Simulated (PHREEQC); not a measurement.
Part of a PHREEQC output (ion-association model, phreeqc.dat) (species under 1e-09 mol/kgw left out):

```
Initial solution 1.

-----------------------------Solution composition------------------------------

	Elements           Molality       Moles

	Al                1.820e-04   1.820e-04
	Na                8.200e-03   8.200e-03
	S(6)              1.544e-01   1.544e-01

----------------------------Description of solution----------------------------

                                       pH  =   0.844      Charge balance
                                       pe  =   4.000
    Specific Conductance (µS/cm,   5°C)  = 33808
                        Density (g/cm³)  =   1.01021
                               Volume (L)  =   1.00506
                        Activity of water  =   0.994
                 Ionic strength (mol/kgw)  =   2.206e-01
                       Mass of water (kg)  =   1.000e+00
                 Total alkalinity (eq/kg)  =  -3.000e-01
                       Temperature (°C)  =   5.00
                  Electrical balance (eq)  =   1.332e-15
 Percent error, 100*(Cat-|An|)/(Cat+|An|)  =   0.00
                               Iterations  =  12
                                  Total H  = 1.113124e+02
                                  Total O  = 5.612371e+01

----------------------------Distribution of species----------------------------

                                               Log       Log       Log    mole V
   Species          Molality    Activity  Molality  Activity     Gamma  cm³/mol

   H+              1.793e-01   1.432e-01    -0.746    -0.844    -0.098      0.00
   H2O             5.551e+01   9.942e-01     1.744    -0.003     0.000     18.02
Al            1.820e-04
   AlSO4+          1.181e-04   8.603e-05    -3.928    -4.065    -0.138     (0)
   Al(SO4)2-       3.269e-05   2.381e-05    -4.486    -4.623    -0.138     (0)
   Al+3            2.815e-05   3.715e-06    -4.550    -5.430    -0.880    -39.60
   AlHSO4+2        3.072e-06   9.693e-07    -5.513    -6.014    -0.501     (0)
Na            8.200e-03
   Na+             7.866e-03   5.900e-03    -2.104    -2.229    -0.125     -2.28
   NaSO4-          3.345e-04   2.496e-04    -3.476    -3.603    -0.127     17.62
S(6)          1.544e-01
   HSO4-           1.207e-01   9.046e-02    -0.918    -1.044    -0.125     38.54
   SO4-2           3.315e-02   9.669e-03    -1.479    -2.015    -0.535     11.66
   NaSO4-          3.345e-04   2.496e-04    -3.476    -3.603    -0.127     17.62
   AlSO4+          1.181e-04   8.603e-05    -3.928    -4.065    -0.138     (0)
   Al(SO4)2-       3.269e-05   2.381e-05    -4.486    -4.623    -0.138     (0)
   AlHSO4+2        3.072e-06   9.693e-07    -5.513    -6.014    -0.501     (0)

------------------------------Saturation indices-------------------------------

  Phase               SI** log IAP   log K(278 K,   1 atm)

  Al(OH)3(a)      -15.10     -2.91   12.20  Al(OH)3
  Gibbsite        -12.22     -2.91    9.31  Al(OH)3
  H2(g)            -9.71    -12.75   -3.03  H2
  H2O(g)           -2.06     -0.00    2.06  H2O
  O2(g)           -71.10    -73.81   -2.71  O2

**For a gas, SI = log10(fugacity). Fugacity = pressure * phi / 1 atm.
  For ideal gases, phi = 1.
```

Q: What share of the Na does its main species hold, and what mean charge does dissolved Na carry?

A: Na+ holds 96 % of the Na; over all its species the charge per Na is 0.92.

No solid was allowed to form. Away from 25 °C the constants follow the database's enthalpies or fits; those with neither stay at their 25 °C values. Rows of some solids may be left out of the saturation table. The pe isn't typed and stays at its default of 4, so the indices of metals, sulfur and redox gases mean little. Solids whose constants lack an enthalpy keep their 25 °C log K in the table.
